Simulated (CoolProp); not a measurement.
Acetone at 388.07 K and 0.435 MPa is compressed adiabatically to 2.1 MPa with isentropic efficiency 0.8. Each further row changes one setting.

The numbers come from the reference Helmholtz-energy equation of state, Lemmon 2006 in CoolProp. It is a short technical equation, of lower accuracy than the large ones.

```json
[
 {"case": "as stated", "work (kJ/kg)": "(withheld)", "final temperature (K)": "(withheld)", "final density (kg/m³)": "42.9"},
 {"case": "efficiency 1", "work (kJ/kg)": "77.2", "final temperature (K)": "466.0", "final density (kg/m³)": "(withheld)"},
 {"case": "efficiency 0.65", "work (kJ/kg)": "119", "final temperature (K)": "(withheld)", "final density (kg/m³)": "(withheld)"}
]
```

### Question
Some entries are withheld; supply them.

### Answer

- as stated, work (kJ/kg): 96.5
- as stated, final temperature (K): 473.3
- efficiency 1, final density (kg/m³): 45.1
- efficiency 0.65, final temperature (K): 482.2
- efficiency 0.65, final density (kg/m³): 40.6
